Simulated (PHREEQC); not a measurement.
0.02 g of hydrous ferric oxide (600 m²/g; 0.2 weak and 0.005 strong sites per Fe, Dzombak-Morel constants, diffuse double layer) in 1 kg of water with 0.005 mol/kgw of an inert sodium salt and 5.2e-07 mol/kgw Na2SO4 and 2.5e-05 mol/kgw CdCl2, at 25 °C; the pH is set by adding NaOH or the inert anion's acid. O2 is buffered at 0.21 atm. CO2 from the air is kept out. No solid was allowed to form.

Computed with PHREEQC (ion-association model, wateq4f.dat).

```csv
pH,S sorbed (%),Cd sorbed (%),surface charge σ (C/m²),surface potential ψ (mV)
4,99.8,0.0,0.179,192
4.67,98.8,0.0,0.113,169
5.33,91.7,0.1,0.067,143
6,53.0,1.5,0.037,113
6.67,8.8,4.6,0.020,82
7.33,0.8,12.2,0.010,51
8,0.2,39.9,0.006,34
8.67,0.0,68.0,0.004,24
9.33,0.0,83.1,0.002,14
10,0.0,88.7,0.000,2
10.67,0.0,89.3,-0.004,-21
11.33,0.0,87.6,-0.012,-53
12,0.0,81.3,-0.039,-86
```

Along this series the solution becomes supersaturated in solids that the run did not let form, among them Cd(OH)2. Species that the database lacks are ignored.
